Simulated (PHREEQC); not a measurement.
PHREEQC input (ion-association model, phreeqc.dat):

```
SOLUTION 1
  temp 35
  units mmol/kgw
  pH 7 charge
  Cl 1.105
  Ba 0.5
  S(6) 0.155
  Na 0.31
  K 0.105
END
```

Output (species under 1e-10 mol/kgw left out):

```
Initial solution 1.

-----------------------------Solution composition------------------------------

	Elements           Molality       Moles

	Ba                5.000e-04   5.000e-04
	Cl                1.105e-03   1.105e-03
	K                 1.050e-04   1.050e-04
	Na                3.100e-04   3.100e-04
	S(6)              1.550e-04   1.550e-04

----------------------------Description of solution----------------------------

                                       pH  =   6.842      Charge balance
                                       pe  =   4.000
    Specific Conductance (µS/cm,  35°C)  = 223
                        Density (g/cm³)  =   0.99414
                               Volume (L)  =   1.00602
                        Activity of water  =   1.000
                 Ionic strength (mol/kgw)  =   1.984e-03
                       Mass of water (kg)  =   1.000e+00
                 Total alkalinity (eq/kg)  =  -3.862e-20
                       Temperature (°C)  =  35.00
                  Electrical balance (eq)  =  -2.871e-15
 Percent error, 100*(Cat-|An|)/(Cat+|An|)  =  -0.00
                               Iterations  =   4
                                  Total H  = 1.110124e+02
                                  Total O  = 5.550684e+01

----------------------------Distribution of species----------------------------

                                               Log       Log       Log    mole V
   Species          Molality    Activity  Molality  Activity     Gamma  cm³/mol

   OH-             1.528e-07   1.453e-07    -6.816    -6.838    -0.022     -3.83
   H+              1.509e-07   1.440e-07    -6.821    -6.842    -0.020      0.00
   H2O             5.551e+01   1.000e+00     1.744    -0.000     0.000     18.12
Ba            5.000e-04
   Ba+2            4.786e-04   3.916e-04    -3.320    -3.407    -0.087    -12.23
   BaSO4           2.144e-05   2.145e-05    -4.669    -4.669     0.000     (0)
Cl            1.105e-03
   Cl-             1.105e-03   1.051e-03    -2.957    -2.979    -0.022     18.27
K             1.050e-04
   K+              1.049e-04   9.973e-05    -3.979    -4.001    -0.022      9.30
   KSO4-           9.524e-08   9.066e-08    -7.021    -7.043    -0.021     34.29
Na            3.100e-04
   Na+             3.098e-04   2.948e-04    -3.509    -3.531    -0.022     -1.00
   NaSO4-          1.803e-07   1.716e-07    -6.744    -6.765    -0.021     13.42
S(6)          1.550e-04
   SO4-2           1.333e-04   1.093e-04    -3.875    -3.961    -0.086     15.53
   BaSO4           2.144e-05   2.145e-05    -4.669    -4.669     0.000     (0)
   NaSO4-          1.803e-07   1.716e-07    -6.744    -6.765    -0.021     13.42
   KSO4-           9.524e-08   9.066e-08    -7.021    -7.043    -0.021     34.29
   HSO4-           2.017e-09   1.918e-09    -8.695    -8.717    -0.022     40.83

------------------------------Saturation indices-------------------------------

  Phase               SI** log IAP   log K(308 K,   1 atm)

  Barite            2.39     -7.37   -9.75  BaSO4
  H2(g)           -21.75    -24.88   -3.12  H2
  H2O(g)           -1.26     -0.00    1.26  H2O
  Halite           -8.09     -6.51    1.58  NaCl
  O2(g)           -36.55    -39.51   -2.96  O2
  Sylvite          -7.93     -6.98    0.95  KCl

**For a gas, SI = log10(fugacity). Fugacity = pressure * phi / 1 atm.
  For ideal gases, phi = 1.
```

This is a speciation only: nothing precipitates in the calculation. Examples of supersaturated solids here: Barite. Others may be too. Rows of some solids may be left out of the saturation table. The pe isn't typed and stays at its default of 4, so the indices of metals, sulfur and redox gases mean little. Solids whose constants lack an enthalpy keep their 25 °C log K in the table.
